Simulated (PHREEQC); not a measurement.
PHREEQC input (ion-association model, wateq4f.dat):

```
SOLUTION 1
  temp 25
  units mol/kgw
  pH 7 charge
  S(6) 0.0128
  Zn 0.0128
  As(5) 0.0046
  F 0.00086
  Na 0.00086
END
```

Output (species under 1e-10 mol/kgw left out):

```
Initial solution 1.

-----------------------------Solution composition------------------------------

	Elements           Molality       Moles

	As(5)             4.600e-03   4.600e-03
	F                 8.600e-04   8.600e-04
	Na                8.600e-04   8.600e-04
	S(6)              1.280e-02   1.280e-02
	Zn                1.280e-02   1.280e-02

----------------------------Description of solution----------------------------

                                       pH  =   2.735      Charge balance
                                       pe  =   4.000
                        Activity of water  =   0.999
                 Ionic strength (mol/kgw)  =   3.655e-02
                       Mass of water (kg)  =   1.000e+00
                 Total alkalinity (eq/kg)  =  -4.600e-03
                       Temperature (°C)  =  25.00
                  Electrical balance (eq)  =   5.782e-18
 Percent error, 100*(Cat-|An|)/(Cat+|An|)  =   0.00
                               Iterations  =  10
                                  Total H  = 1.110262e+02
                                  Total O  = 5.557582e+01

----------------------------Distribution of species----------------------------

                                               Log       Log       Log    mole V
   Species          Molality    Activity  Molality  Activity     Gamma  cm³/mol

   H+              2.127e-03   1.843e-03    -2.672    -2.735    -0.062      0.00
   H2O             5.551e+01   9.995e-01     1.744    -0.000     0.000     18.07
As(5)         4.600e-03
   H2AsO4-         3.522e-03   2.955e-03    -2.453    -2.529    -0.076     (0)
   H3AsO4          1.077e-03   1.086e-03    -2.968    -2.964     0.004     (0)
   HAsO4-2         2.240e-07   1.110e-07    -6.650    -6.955    -0.305     (0)
F             8.600e-04
   HF              5.845e-04   5.894e-04    -3.233    -3.230     0.004     (0)
   F-              2.564e-04   2.133e-04    -3.591    -3.671    -0.080     (0)
   ZnF+            1.607e-05   1.348e-05    -4.794    -4.870    -0.076     (0)
   H2F2            8.978e-07   9.054e-07    -6.047    -6.043     0.004     (0)
   HF2-            5.799e-07   4.824e-07    -6.237    -6.317    -0.080     (0)
   NaF             8.639e-08   8.712e-08    -7.064    -7.060     0.004     (0)
Na            8.600e-04
   Na+             8.440e-04   7.098e-04    -3.074    -3.149    -0.075     (0)
   NaSO4-          1.595e-05   1.349e-05    -4.797    -4.870    -0.073     (0)
   NaF             8.639e-08   8.712e-08    -7.064    -7.060     0.004     (0)
S(6)          1.280e-02
   SO4-2           7.535e-03   3.792e-03    -2.123    -2.421    -0.298     (0)
   ZnSO4           3.945e-03   3.978e-03    -2.404    -2.400     0.004     (0)
   HSO4-           8.092e-04   6.793e-04    -3.092    -3.168    -0.076     (0)
   Zn(SO4)2-2      2.475e-04   1.226e-04    -3.606    -3.912    -0.305     (0)
   NaSO4-          1.595e-05   1.349e-05    -4.797    -4.870    -0.073     (0)
Zn            1.280e-02
   Zn+2            8.592e-03   4.475e-03    -2.066    -2.349    -0.283     (0)
   ZnSO4           3.945e-03   3.978e-03    -2.404    -2.400     0.004     (0)
   Zn(SO4)2-2      2.475e-04   1.226e-04    -3.606    -3.912    -0.305     (0)
   ZnF+            1.607e-05   1.348e-05    -4.794    -4.870    -0.076     (0)
   ZnOH+           3.173e-09   2.662e-09    -8.499    -8.575    -0.076     (0)

------------------------------Saturation indices-------------------------------

  Phase               SI** log IAP   log K(298 K,   1 atm)

  As2O5(cr)       -14.16     -5.93    8.23  As2O5
  Bianchite        -3.01     -4.77   -1.76  ZnSO4:6H2O
  Goslarite        -2.81     -4.77   -1.96  ZnSO4:7H2O
  H2(g)           -13.47    -16.62   -3.15  H2
  H2O(g)           -1.51     -0.00    1.51  H2O
  Mirabilite       -7.61     -8.72   -1.11  Na2SO4:10H2O
  O2(g)           -56.25    -59.14   -2.89  O2
  Thenardite       -8.54     -8.72   -0.18  Na2SO4
  Zincite(c)       -8.02      3.12   11.14  ZnO
  Zincosite        -7.78     -4.77    3.01  ZnSO4
  Zn(OH)2-a        -9.33      3.12   12.45  Zn(OH)2
  Zn(OH)2-b        -8.63      3.12   11.75  Zn(OH)2
  Zn(OH)2-c        -9.08      3.12   12.20  Zn(OH)2
  Zn(OH)2-e        -8.38      3.12   11.50  Zn(OH)2
  Zn(OH)2-g        -8.59      3.12   11.71  Zn(OH)2
  Zn2(OH)2SO4      -9.15     -1.65    7.50  Zn2(OH)2SO4
  Zn3O(SO4)2      -25.44     -6.42   19.02  ZnO:2ZnSO4
  Zn4(OH)6SO4     -23.81      4.59   28.40  Zn4(OH)6SO4
  ZnF2             -8.17     -9.69   -1.52  ZnF2
  ZnMetal         -36.11    -10.35   25.76  Zn
  ZnO(a)           -8.19      3.12   11.31  ZnO
  ZnSO4:H2O        -4.20     -4.77   -0.57  ZnSO4:H2O

**For a gas, SI = log10(fugacity). Fugacity = pressure * phi / 1 atm.
  For ideal gases, phi = 1.
```

This is a speciation only: nothing precipitates in the calculation. The database has no arsenate complexes of Zn. Rows of some solids may be left out of the saturation table. The pe isn't typed and stays at its default of 4, so the indices of metals, sulfur and redox gases mean little.
